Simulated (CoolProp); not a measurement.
A single-stage vapour-compression cycle with the fluid: evaporating at 214.15 K (dew point), condensing at 270.15 K (bubble point), superheat 8 K, subcooling 2 K, compressor efficiency 0.75, no pressure losses. The same conditions are run with several fluids, on thermodynamics alone (safety and materials aside).

Model: reference Helmholtz-energy equation of state of each fluid (dimethyl ether: Wu 2011; C3F8 (R218): Lemmon 2006; R407C: Lemmon 2003; ethylene: Smukala 2000; nitrous oxide: Lemmon 2006; CHF3 (R23): Penoncello 2003), in CoolProp. Blends and air are pseudo-pure fits.

```json
[
 {"fluid": "dimethyl ether", "cooling COP": "2.35", "pressure ratio": "13.9", "discharge temperature (K)": "344.9", "refrigerating effect (kJ/kg)": "392", "volumetric capacity (kJ/m³)": "170"},
 {"fluid": "C3F8 (R218)", "cooling COP": "1.98", "pressure ratio": "11.5", "discharge temperature (K)": "275.0", "refrigerating effect (kJ/kg)": "64.7", "volumetric capacity (kJ/m³)": "220"},
 {"fluid": "R407C", "cooling COP": "1.97", "pressure ratio": "17.5", "discharge temperature (K)": "348.2", "refrigerating effect (kJ/kg)": "189", "volumetric capacity (kJ/m³)": "264"},
 {"fluid": "ethylene", "cooling COP": "1.74", "pressure ratio": "4.90", "discharge temperature (K)": "338.3", "refrigerating effect (kJ/kg)": "249", "volumetric capacity (kJ/m³)": "3360"},
 {"fluid": "nitrous oxide", "cooling COP": "2.02", "pressure ratio": "6.44", "discharge temperature (K)": "371.1", "refrigerating effect (kJ/kg)": "243", "volumetric capacity (kJ/m³)": "2770"},
 {"fluid": "CHF3 (R23)", "cooling COP": "1.99", "pressure ratio": "7.05", "discharge temperature (K)": "340.6", "refrigerating effect (kJ/kg)": "148", "volumetric capacity (kJ/m³)": "1980"}
]
```
